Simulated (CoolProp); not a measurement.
Properties of CF3OCH3 (HFE-143m) along the isobar 7.2 MPa.

The numbers come from the reference Helmholtz-energy equation of state, Akasaka 2012 in CoolProp.

```csv
T (K),phase,density (kg/m³),cv (kJ/(kg K)),speed of sound (m/s),expansivity (1/kK),fugacity coefficient
289.8,liquid,1150,0.9737,597.7,2.426,0.07009
307.1,liquid,(withheld),0.9947,533.1,2.719,0.1097
324.4,liquid,1046,(withheld),468.6,3.133,0.1605
341.7,liquid,985.6,1.039,404.1,3.747,0.2223
358.9,liquid,917.1,1.062,339.9,4.714,0.2928
376.2,liquid,(withheld),1.088,275.5,6.420,0.3704
393.5,supercritical,727.1,1.115,212.1,(withheld),0.4505
410.7,supercritical,581.6,1.141,(withheld),16.13,0.5269
```

Problem. What belongs in the gaps?

Solution. 
- 307.1, density (kg/m³): 1100
- 324.4, cv (kJ/(kg K)): 1.016
- 376.2, density (kg/m³): 834.2
- 393.5, expansivity (1/kK): 9.917
- 410.7, speed of sound (m/s): 159.2
